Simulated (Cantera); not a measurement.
A Cantera script and its output.

```python
import numpy as np
import cantera as ct

gas = ct.Solution("gri30.yaml")
gas.TPX = 548, 32000, {'C2H6': 1, 'O2': 3.54, 'N2': 11.3}
flame = ct.FreeFlame(gas, width=0.089)
flame.set_refine_criteria(ratio=3, slope=0.08, curve=0.16)
flame.transport_model = "mixture-averaged"
flame.solve(loglevel=0, auto=True)
z, T = flame.grid, flame.T
thick = (T[-1] - T[0]) / np.gradient(T, z).max()
show = ['C2H6', 'O2', 'CH2CO', 'C2H4', 'CH3', 'H2']
print(f"laminar burning velocity  {flame.velocity[0] * 100:.3f} cm/s")
print(f"burnt temperature         {T[-1]:.1f} K")
print(f"thermal thickness         {thick * 1e3:.4f} mm")
print(f"grid points               {len(z)}")
z0 = z[flame.heat_release_rate.argmax()]
print(f"{'z/mm':>9s}{'T/K':>9s}{'u/(m/s)':>9s}" + "".join(f"{s:>11s}" for s in show))
rows = []
for k in (-3, -2, -1.5, -1, -0.5, -0.25, 0, 0.25, 0.5, 1, 2, 4, 8):
    zz = z0 + k * thick
    rows.append([k * thick, np.interp(zz, z, T), np.interp(zz, z, flame.velocity),
                 *(np.interp(zz, z, flame.X[gas.species_index(s)]) for s in show)])
    print(f"{rows[-1][0] * 1e3:9.3f}{rows[-1][1]:9.1f}{rows[-1][2]:9.3f}" + "".join(f"{x:11.3e}" for x in rows[-1][3:]))
```

Result:

```
laminar burning velocity  167.319 cm/s
burnt temperature         2425.2 K
thermal thickness         0.7151 mm
grid points               163
     z/mm      T/K  u/(m/s)       C2H6         O2      CH2CO       C2H4        CH3         H2
   -2.145    548.1    1.675  6.307e-02  2.233e-01  1.885e-09  1.581e-07  5.110e-09  9.806e-04
   -1.430    549.1    1.681  6.294e-02  2.227e-01  4.934e-08  3.193e-06  6.781e-08  3.043e-03
   -1.073    553.6    1.700  6.272e-02  2.217e-01  3.854e-07  2.086e-05  3.943e-07  5.820e-03
   -0.715    593.2    1.836  6.156e-02  2.172e-01  7.031e-06  2.543e-04  8.073e-06  1.163e-02
   -0.358    957.1    3.045  4.691e-02  1.834e-01  2.143e-04  3.130e-03  8.792e-04  2.250e-02
   -0.179   1389.4    4.543  2.150e-02  1.386e-01  7.443e-04  5.839e-03  4.790e-03  2.821e-02
    0.000   1799.0    6.019  1.885e-03  8.696e-02  9.495e-04  3.220e-03  3.978e-03  2.880e-02
    0.179   1973.1    6.638  1.457e-05  5.473e-02  2.805e-04  2.767e-04  4.182e-04  2.282e-02
    0.358   2011.9    6.757  2.401e-08  4.111e-02  2.885e-05  8.168e-06  2.264e-05  1.863e-02
    0.715   2039.7    6.813  1.351e-13  3.316e-02  1.379e-07  5.416e-09  8.141e-08  1.748e-02
    1.430   2072.8    6.889  3.981e-19  2.999e-02  5.687e-11  3.166e-13  2.802e-11  1.788e-02
    2.860   2118.2    7.014  2.329e-24  2.831e-02  3.661e-15  3.249e-18  2.180e-15  1.726e-02
    5.720   2182.3    7.193  3.863e-29  2.643e-02  3.357e-19  3.649e-25  5.522e-16  1.581e-02
```

Cantera simulation using GRI-Mech 3.0 (53 species, 325 reactions); the numbers are that mechanism's predictions, not measurements. Burning velocities carry a grid error of a few per cent, more on coarse grids.
